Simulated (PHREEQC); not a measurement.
Part of a PHREEQC output (ion-association model, phreeqc.dat) (species under 1e-09 mol/kgw left out):

```
Initial solution 1.

-----------------------------Solution composition------------------------------

	Elements           Molality       Moles

	Na                8.000e-05   8.000e-05
	S(6)              7.250e-03   7.250e-03
	Zn                3.100e-04   3.100e-04

----------------------------Description of solution----------------------------

                                       pH  =   2.001      Charge balance
                                       pe  =   4.000
    Specific Conductance (µS/cm,  20°C)  = 3830
                        Density (g/cm³)  =   0.99877
                               Volume (L)  =   1.00197
                        Activity of water  =   1.000
                 Ionic strength (mol/kgw)  =   1.632e-02
                       Mass of water (kg)  =   1.000e+00
                 Total alkalinity (eq/kg)  =  -1.380e-02
                       Temperature (°C)  =  20.00
                  Electrical balance (eq)  =   9.677e-11
 Percent error, 100*(Cat-|An|)/(Cat+|An|)  =   0.00
                               Iterations  =   9
                                  Total H  = 1.110262e+02
                                  Total O  = 5.553522e+01

----------------------------Distribution of species----------------------------

                                               Log       Log       Log    mole V
   Species          Molality    Activity  Molality  Activity     Gamma  cm³/mol

   H+              1.111e-02   9.969e-03    -1.954    -2.001    -0.047      0.00
   H2O             5.551e+01   9.997e-01     1.744    -0.000     0.000     18.05
Na            8.000e-05
   Na+             7.896e-05   6.975e-05    -4.103    -4.156    -0.054     -1.62
   NaSO4-          1.042e-06   9.226e-07    -5.982    -6.035    -0.053     14.69
S(6)          7.250e-03
   SO4-2           4.465e-03   2.726e-03    -2.350    -2.565    -0.214     14.14
   HSO4-           2.694e-03   2.374e-03    -2.570    -2.624    -0.055     39.99
   ZnSO4           8.354e-05   8.386e-05    -4.078    -4.076     0.002     22.58
   Zn(SO4)2-2      3.201e-06   1.932e-06    -5.495    -5.714    -0.219    -17.18
   NaSO4-          1.042e-06   9.226e-07    -5.982    -6.035    -0.053     14.69
Zn            3.100e-04
   Zn+2            2.233e-04   1.365e-04    -3.651    -3.865    -0.214    -24.74
   ZnSO4           8.354e-05   8.386e-05    -4.078    -4.076     0.002     22.58
   Zn(SO4)2-2      3.201e-06   1.932e-06    -5.495    -5.714    -0.219    -17.18

------------------------------Saturation indices-------------------------------

  Phase               SI** log IAP   log K(293 K,   1 atm)

  H2(g)           -12.04    -15.13   -3.09  H2
  H2O(g)           -1.63     -0.00    1.63  H2O
  O2(g)           -60.91    -63.76   -2.85  O2
  Zn(OH)2(e)      -11.36      0.14   11.50  Zn(OH)2

**For a gas, SI = log10(fugacity). Fugacity = pressure * phi / 1 atm.
  For ideal gases, phi = 1.
```

What share of the Zn does its main species hold, and what mean charge does dissolved Zn carry?

Zn+2 holds 72 % of the Zn; over all its species the charge per Zn is 1.42.

No solid was allowed to form. Complexes and solids missing from the database can't appear. Rows of some solids may be left out of the saturation table. The pe isn't typed and stays at its default of 4, so the indices of metals, sulfur and redox gases mean little.
